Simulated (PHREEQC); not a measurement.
Part of a PHREEQC output (ion-association model, wateq4f.dat) (species under 1e-09 mol/kgw left out):

```
Initial solution 1.

-----------------------------Solution composition------------------------------

	Elements           Molality       Moles

	Al                1.340e-02   1.340e-02
	Cl                1.600e-02   1.600e-02
	Na                4.200e-02   4.200e-02
	S(6)              4.110e-02   4.110e-02

----------------------------Description of solution----------------------------

                                       pH  =   2.121      Charge balance
                                       pe  =   4.000
                        Activity of water  =   0.998
                 Ionic strength (mol/kgw)  =   8.829e-02
                       Mass of water (kg)  =   1.000e+00
                 Total alkalinity (eq/kg)  =  -1.600e-02
                       Temperature (°C)  =  25.00
                  Electrical balance (eq)  =   6.454e-12
 Percent error, 100*(Cat-|An|)/(Cat+|An|)  =   0.00
                               Iterations  =  10
                                  Total H  = 1.110284e+02
                                  Total O  = 5.567062e+01

----------------------------Distribution of species----------------------------

                                               Log       Log       Log    mole V
   Species          Molality    Activity  Molality  Activity     Gamma  cm³/mol

   H+              9.117e-03   7.571e-03    -2.040    -2.121    -0.081      0.00
   H2O             5.551e+01   9.982e-01     1.744    -0.001     0.000     18.07
Al            1.340e-02
   AlSO4+          9.481e-03   7.440e-03    -2.023    -2.128    -0.105     (0)
   Al(SO4)2-       2.196e-03   1.723e-03    -2.658    -2.764    -0.105     (0)
   Al+3            1.709e-03   3.212e-04    -2.767    -3.493    -0.726     (0)
   AlHSO4+2        1.294e-05   4.995e-06    -4.888    -5.302    -0.413     (0)
   AlOH+2          1.049e-06   4.206e-07    -5.979    -6.376    -0.397     (0)
Cl            1.600e-02
   Cl-             1.600e-02   1.237e-02    -1.796    -1.908    -0.112     (0)
Na            4.200e-02
   Na+             4.052e-02   3.201e-02    -1.392    -1.495    -0.102     (0)
   NaSO4-          1.477e-03   1.175e-03    -2.831    -2.930    -0.099     (0)
S(6)          4.110e-02
   SO4-2           1.887e-02   7.325e-03    -1.724    -2.135    -0.411     (0)
   AlSO4+          9.481e-03   7.440e-03    -2.023    -2.128    -0.105     (0)
   HSO4-           6.871e-03   5.392e-03    -2.163    -2.268    -0.105     (0)
   Al(SO4)2-       2.196e-03   1.723e-03    -2.658    -2.764    -0.105     (0)
   NaSO4-          1.477e-03   1.175e-03    -2.831    -2.930    -0.099     (0)
   AlHSO4+2        1.294e-05   4.995e-06    -4.888    -5.302    -0.413     (0)

------------------------------Saturation indices-------------------------------

  Phase               SI** log IAP   log K(298 K,   1 atm)

  Al(OH)3(a)       -7.93      2.87   10.80  Al(OH)3
  Basaluminite    -17.61      5.09   22.70  Al4(OH)10SO4
  Boehmite         -5.72      2.87    8.58  AlOOH
  Diaspore         -4.01      2.87    6.88  AlOOH
  Gibbsite         -5.24      2.87    8.11  Al(OH)3
  H2(g)           -12.24    -15.39   -3.15  H2
  H2O(g)           -1.51     -0.00    1.51  H2O
  Halite           -4.98     -3.40    1.58  NaCl
  Jurbanite        -0.28     -3.51   -3.23  AlOHSO4
  Mirabilite       -4.02     -5.13   -1.11  Na2SO4:10H2O
  O2(g)           -58.71    -61.60   -2.89  O2
  Thenardite       -4.95     -5.12   -0.18  Na2SO4

**For a gas, SI = log10(fugacity). Fugacity = pressure * phi / 1 atm.
  For ideal gases, phi = 1.
```

Q: What share of the Na does its main species hold, and what mean charge does dissolved Na carry?

A: Na+ holds 96 % of the Na; over all its species the charge per Na is 0.93.

Precipitation was switched off in this run. Rows of some solids may be left out of the saturation table. The pe isn't typed and stays at its default of 4, so the indices of metals, sulfur and redox gases mean little.
